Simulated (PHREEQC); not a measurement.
PHREEQC input (ion-association model, wateq4f.dat):

```
SOLUTION 1
  temp 25
  units mol/kgw
  pH 7 charge
  Cl 0.00766
  N(-3) 0.007
  B 0.0104
  Na 0.00586
END
```

Output (species under 1e-12 mol/kgw left out):

```
Initial solution 1.

-----------------------------Solution composition------------------------------

	Elements           Molality       Moles

	B                 1.040e-02   1.040e-02
	Cl                7.660e-03   7.660e-03
	N(-3)             7.000e-03   7.000e-03
	Na                5.860e-03   5.860e-03

----------------------------Description of solution----------------------------

                                       pH  =   8.858      Charge balance
                                       pe  =   4.000
                        Activity of water  =   0.999
                 Ionic strength (mol/kgw)  =   1.097e-02
                       Mass of water (kg)  =   1.000e+00
                 Total alkalinity (eq/kg)  =   5.200e-03
                       Temperature (°C)  =  25.00
                  Electrical balance (eq)  =  -3.334e-13
 Percent error, 100*(Cat-|An|)/(Cat+|An|)  =  -0.00
                               Iterations  =   7
                                  Total H  = 1.110664e+02
                                  Total O  = 5.553742e+01

----------------------------Distribution of species----------------------------

                                               Log       Log       Log    mole V
   Species          Molality    Activity  Molality  Activity     Gamma  cm³/mol

   OH-             8.051e-06   7.214e-06    -5.094    -5.142    -0.048     (0)
   H+              1.524e-09   1.387e-09    -8.817    -8.858    -0.041      0.00
   H2O             5.551e+01   9.995e-01     1.744    -0.000     0.000     18.07
B             1.040e-02
   H3BO3           7.095e-03   7.113e-03    -2.149    -2.148     0.001     (0)
   H2BO3-          3.305e-03   2.951e-03    -2.481    -2.530    -0.049     (0)
Cl            7.660e-03
   Cl-             7.660e-03   6.866e-03    -2.116    -2.163    -0.048     (0)
N(-3)         7.000e-03
   NH4+            5.113e-03   4.592e-03    -2.291    -2.338    -0.047     (0)
   NH3             1.887e-03   1.887e-03    -2.724    -2.724     0.000     (0)
Na            5.860e-03
   Na+             5.860e-03   5.269e-03    -2.232    -2.278    -0.046     (0)

------------------------------Saturation indices-------------------------------

  Phase               SI** log IAP   log K(298 K,   1 atm)

  H2(g)           -25.72    -28.87   -3.15  H2
  H2O(g)           -1.51     -0.00    1.51  H2O
  Halite           -6.02     -4.44    1.58  NaCl
  NH3(g)           -4.49     -2.72    1.77  NH3
  O2(g)           -31.76    -34.65   -2.89  O2

**For a gas, SI = log10(fugacity). Fugacity = pressure * phi / 1 atm.
  For ideal gases, phi = 1.
```

This is a speciation only: nothing precipitates in the calculation. Rows of some solids may be left out of the saturation table. The pe isn't typed and stays at its default of 4, so the indices of metals, sulfur and redox gases mean little.
